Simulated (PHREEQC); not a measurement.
PHREEQC input (Pitzer model, pitzer.dat):

```
SOLUTION 1
  temp 25
  pressure 500
  units mol/kgw
  pH 7 charge
  Cl 1.3
  Na 1.3
  Si 0.00043
END
```

Output (species under 1e-10 mol/kgw left out):

```
Initial solution 1.

-----------------------------Solution composition------------------------------

	Elements           Molality       Moles

	Cl                1.300e+00   1.300e+00
	Na                1.300e+00   1.300e+00
	Si                4.300e-04   4.300e-04

----------------------------Description of solution----------------------------

                                       pH  =   6.241      Charge balance
                                       pe  =   4.000
    Specific Conductance (µS/cm,  25°C)  = 99283
                        Density (g/cm³)  =   1.06726
                               Volume (L)  =   1.00820
                        Activity of water  =   0.956
                 Ionic strength (mol/kgw)  =   1.300e+00
                       Mass of water (kg)  =   1.000e+00
                 Total alkalinity (eq/kg)  =   1.784e-15
                       Temperature (°C)  =  25.00
                           Pressure (atm)  = 500.00
                  Electrical balance (eq)  =  -6.231e-11
 Percent error, 100*(Cat-|An|)/(Cat+|An|)  =  -0.00
                               Iterations  =  10
                         Gamma iterations  =   4
                      Osmotic coefficient  =   0.95318
                         Density of water  =   1.01873
                                  Total H  = 1.110142e+02
                                  Total O  = 5.550794e+01

----------------------------Distribution of species----------------------------

                                                    MacInnes  MacInnes
                                MacInnes       Log       Log       Log    mole V
   Species          Molality    Activity  Molality  Activity     Gamma  cm³/mol

   H+              5.446e-07   5.745e-07    -6.264    -6.241     0.023      0.00
   OH-             4.602e-08   2.424e-08    -7.337    -7.615    -0.278     -0.15
   H2O             5.551e+01   9.563e-01     1.744    -0.019     0.000     17.68
Cl            1.300e+00
   Cl-             1.300e+00   7.738e-01     0.114    -0.111    -0.225     19.24
Na            1.300e+00
   Na+             1.300e+00   9.539e-01     0.114    -0.020    -0.134      1.19
Si            4.300e-04
   H4SiO4          4.295e-04   4.976e-04    -3.367    -3.303     0.064     52.68
   H3SiO4-         4.986e-07   2.025e-07    -6.302    -6.694    -0.391     30.09

------------------------------Saturation indices-------------------------------

  Phase               SI** log IAP   log K(298 K, 500 atm)

  Chalcedony        0.23     -3.26   -3.50  SiO2
  H2O(g)           -1.37     -0.02    1.35  H2O
  Halite           -1.77     -0.13    1.64  NaCl
  Quartz            0.67     -3.26   -3.93  SiO2
  SiO2(a)          -0.68     -3.26   -2.59  SiO2

**For a gas, SI = log10(fugacity). Fugacity = pressure * phi / 1 atm.
  For ideal gases, phi = 1.
```

No solid was allowed to form. In brines, pH and single-ion activities rest on the MacInnes convention. Under pressure, the constants of complexes without a molar volume in the database are unreliable. Rows of some solids may be left out of the saturation table. The pe isn't typed and stays at its default of 4, so the indices of metals, sulfur and redox gases mean little. Solids without a molar volume get a wrong pressure term in the table.
